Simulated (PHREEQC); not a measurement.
PHREEQC input (ion-association model, phreeqc.dat):

```
SOLUTION 1
  temp 25
  units mol/kgw
  pH 7 charge
  Cl 0.0247
  Ca 0.0091
  F 0.00012
  Na 0.00662
END
```

Output:

```
Initial solution 1.

-----------------------------Solution composition------------------------------

	Elements           Molality       Moles

	Ca                9.100e-03   9.100e-03
	Cl                2.470e-02   2.470e-02
	F                 1.200e-04   1.200e-04
	Na                6.620e-03   6.620e-03

----------------------------Description of solution----------------------------

                                       pH  =   6.999      Charge balance
                                       pe  =   4.000
    Specific Conductance (µS/cm,  25°C)  = 2826
                        Density (g/cm³)  =   0.99815
                               Volume (L)  =   1.00325
                        Activity of water  =   0.999
                 Ionic strength (mol/kgw)  =   3.392e-02
                       Mass of water (kg)  =   1.000e+00
                 Total alkalinity (eq/kg)  =   1.015e-18
                       Temperature (°C)  =  25.00
                  Electrical balance (eq)  =   3.180e-18
 Percent error, 100*(Cat-|An|)/(Cat+|An|)  =   0.00
                               Iterations  =   4
                                  Total H  = 1.110124e+02
                                  Total O  = 5.550622e+01

----------------------------Distribution of species----------------------------

                                               Log       Log       Log    mole V
   Species          Molality    Activity  Molality  Activity     Gamma  cm³/mol

   OH-             1.208e-07   1.010e-07    -6.918    -6.996    -0.078     -3.93
   H+              1.152e-07   1.001e-07    -6.939    -6.999    -0.061      0.00
   H2O             5.551e+01   9.993e-01     1.744    -0.000     0.000     18.07
Ca            9.100e-03
   Ca+2            9.100e-03   4.744e-03    -2.041    -2.324    -0.283    -17.71
   CaOH+           9.321e-09   7.859e-09    -8.031    -8.105    -0.074     (0)
Cl            2.470e-02
   Cl-             2.470e-02   2.071e-02    -1.607    -1.684    -0.076     18.22
F             1.200e-04
   F-              1.197e-04   1.001e-04    -3.922    -4.000    -0.078     -1.17
   NaF             3.201e-07   3.226e-07    -6.495    -6.491     0.003      7.26
   HF              1.491e-08   1.503e-08    -7.826    -7.823     0.003     12.50
   HF2-            6.848e-12   5.773e-12   -11.164   -11.239    -0.074     22.20
H(0)          1.408e-25
   H2              7.041e-26   7.096e-26   -25.152   -25.149     0.003     28.61
Na            6.620e-03
   Na+             6.620e-03   5.601e-03    -2.179    -2.252    -0.073     -1.26
   NaF             3.201e-07   3.226e-07    -6.495    -6.491     0.003      7.26
   NaOH            5.615e-20   5.659e-20   -19.251   -19.247     0.003     (0)
O(0)          0.000e+00
   O2              0.000e+00   0.000e+00   -42.086   -42.083     0.003     30.40

------------------------------Saturation indices-------------------------------

  Phase               SI** log IAP   log K(298 K,   1 atm)

  Fluorite          0.28    -10.32  -10.60  CaF2
  H2(g)           -22.05    -25.15   -3.10  H2
  H2O(g)           -1.50     -0.00    1.50  H2O
  Halite           -5.51     -3.94    1.57  NaCl
  O2(g)           -39.19    -42.08   -2.89  O2

**For a gas, SI = log10(fugacity). Fugacity = pressure * phi / 1 atm.
  For ideal gases, phi = 1.
```

Precipitation was switched off in this run. Examples of supersaturated solids here: Fluorite. Others may be too. Species that the database lacks are ignored. Rows of some solids may be left out of the saturation table. The pe isn't typed and stays at its default of 4, so the indices of metals, sulfur and redox gases mean little.
